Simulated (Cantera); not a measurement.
Charge: 1 mol acetone, 0.074 mol NH3, 41 mol N2, 1.9 mol CO2, at 870 Pa.

Equilibrium computed with Cantera from the NASA thermochemical tables; the gas is ideal and each condensed phase is pure. Candidate condensed phases: C, C6H6, C7H8, C8H18, H2O; 136 gas species. The feed counts by its element totals alone. Rates play no part. All values below are at 950 K.

Base state: N2 0.839, CO 0.0978, H2 0.0635, CO2 0.000139, H2O 5.04e-5 (mole fractions); condensed: C(graphite).

**Question.** What changes in the equilibrium state with this change: NH3 from 0.074 to 1.5 mol?

**Answer.** 
| species | before | after |
|---|---|---|
| N2 | 0.839 | 0.806 |
| H2 | 0.0635 | 0.101 |
| CO | 0.0978 | 0.0924 |
| CH4 | 5.88e-6 | 1.50e-5 |
| H2O | 5.04e-5 | 7.60e-5 |
| CO2 | 0.000139 | 0.000124 |
| C(graphite), mol | 0.109 | 0.110 |
